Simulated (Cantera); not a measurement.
Charge: 1 mol CH4, 0.06 mol CO2, 0.44 mol N2, held at 1300 K and 28.0 Pa.

Method: chemical equilibrium by Gibbs-energy minimisation in Cantera with the NASA 1993 tables (ideal gas, pure condensed phases). The numbers say what is thermodynamically allowed, not how fast it happens.

```csv
species,before,after
H,5.84e-5,0.782
N2,0.172,0.0811
C3,<1e-9,0.0424
H2,0.781,0.0155
C,<1e-9,0.0277
CN,<1e-9,0.0140
CO,0.0469,0.0245
C2,<1e-9,0.00780
C2H,<1e-9,0.00137
C5,<1e-9,0.000151
N,<1e-9,0.000101
C4,<1e-9,5.30e-5
CH,<1e-9,3.22e-5
"C(graphite), mol",0.940,0
```
Gas species are given as mole fractions.

### Question
Name the change that produced these shifts.
(A) temperature from 1300 K to 2873.15 K
(B) temperature from 1300 K to 673.15 K
(C) temperature from 1300 K to 2723 K
(D) temperature from 1300 K to 2998.15 K

### Answer
A, temperature from 1300 K to 2873.15 K
